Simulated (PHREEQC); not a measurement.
Part of a PHREEQC output (ion-association model, wateq4f.dat) (species under 1e-09 mol/kgw left out):

```
Initial solution 1.

-----------------------------Solution composition------------------------------

	Elements           Molality       Moles

	N(5)              4.000e-04   4.000e-04
	P                 1.500e-02   1.500e-02
	S(6)              3.069e-03   3.069e-03
	Zn                6.900e-05   6.900e-05

----------------------------Description of solution----------------------------

                                       pH  =   1.984      Charge balance
                                       pe  =   4.000
                        Activity of water  =   0.999
                 Ionic strength (mol/kgw)  =   1.344e-02
                       Mass of water (kg)  =   1.000e+00
                 Total alkalinity (eq/kg)  =  -2.140e-02
                       Temperature (°C)  =  25.00
                  Electrical balance (eq)  =  -2.249e-12
 Percent error, 100*(Cat-|An|)/(Cat+|An|)  =  -0.00
                               Iterations  =   9
                                  Total H  = 1.110638e+02
                                  Total O  = 5.557969e+01

----------------------------Distribution of species----------------------------

                                               Log       Log       Log    mole V
   Species          Molality    Activity  Molality  Activity     Gamma  cm³/mol

   H+              1.148e-02   1.037e-02    -1.940    -1.984    -0.044      0.00
   H2O             5.551e+01   9.995e-01     1.744    -0.000     0.000     18.07
N(5)          4.000e-04
   NO3-            4.000e-04   3.540e-04    -3.398    -3.451    -0.053     (0)
P             1.500e-02
   H3PO4           8.644e-03   8.671e-03    -2.063    -2.062     0.001     (0)
   H2PO4-          6.356e-03   5.677e-03    -2.197    -2.246    -0.049     (0)
   HPO4-2          5.369e-08   3.398e-08    -7.270    -7.469    -0.199     (0)
S(6)          3.069e-03
   SO4-2           1.782e-03   1.127e-03    -2.749    -2.948    -0.199     (0)
   HSO4-           1.276e-03   1.136e-03    -2.894    -2.945    -0.050     (0)
   ZnSO4           9.955e-06   9.986e-06    -5.002    -5.001     0.001     (0)
   Zn(SO4)2-2      1.462e-07   9.145e-08    -6.835    -7.039    -0.204     (0)
Zn            6.900e-05
   Zn+2            5.890e-05   3.781e-05    -4.230    -4.422    -0.193     (0)
   ZnSO4           9.955e-06   9.986e-06    -5.002    -5.001     0.001     (0)
   Zn(SO4)2-2      1.462e-07   9.145e-08    -6.835    -7.039    -0.204     (0)

------------------------------Saturation indices-------------------------------

  Phase               SI** log IAP   log K(298 K,   1 atm)

  Bianchite        -5.61     -7.37   -1.76  ZnSO4:6H2O
  Goslarite        -5.41     -7.37   -1.96  ZnSO4:7H2O
  H2(g)           -11.97    -15.12   -3.15  H2
  H2O(g)           -1.51     -0.00    1.51  H2O
  O2(g)           -59.25    -62.14   -2.89  O2
  Zincite(c)      -11.59     -0.45   11.14  ZnO
  Zincosite       -10.38     -7.37    3.01  ZnSO4
  Zn(NO3)2:6H2O   -14.77    -11.33    3.44  Zn(NO3)2:6H2O
  Zn(OH)2-a       -12.90     -0.45   12.45  Zn(OH)2
  Zn(OH)2-b       -12.20     -0.45   11.75  Zn(OH)2
  Zn(OH)2-c       -12.65     -0.45   12.20  Zn(OH)2
  Zn(OH)2-e       -11.95     -0.45   11.50  Zn(OH)2
  Zn(OH)2-g       -12.16     -0.45   11.71  Zn(OH)2
  Zn2(OH)2SO4     -15.33     -7.83    7.50  Zn2(OH)2SO4
  Zn3(PO4)2:4w    -16.89    -48.93  -32.04  Zn3(PO4)2:4H2O
  Zn3O(SO4)2      -34.22    -15.20   19.02  ZnO:2ZnSO4
  Zn4(OH)6SO4     -37.13     -8.73   28.40  Zn4(OH)6SO4
  ZnMetal         -38.18    -12.42   25.76  Zn
  ZnO(a)          -11.76     -0.45   11.31  ZnO
  ZnSO4:H2O        -6.80     -7.37   -0.57  ZnSO4:H2O

**For a gas, SI = log10(fugacity). Fugacity = pressure * phi / 1 atm.
  For ideal gases, phi = 1.
```

### Question
What share of the S does its main species hold, and what mean charge does dissolved S carry?

### Answer
SO4-2 holds 58 % of the S; over all its species the charge per S is -1.58.

No solid was allowed to form. Species that the database lacks are ignored. H3PO4, which wateq4f.dat lacks, is added to it with the constant of phreeqc.dat. The database has no phosphate complexes of Zn. Rows of some solids may be left out of the saturation table. The pe isn't typed and stays at its default of 4, so the indices of metals, sulfur and redox gases mean little.
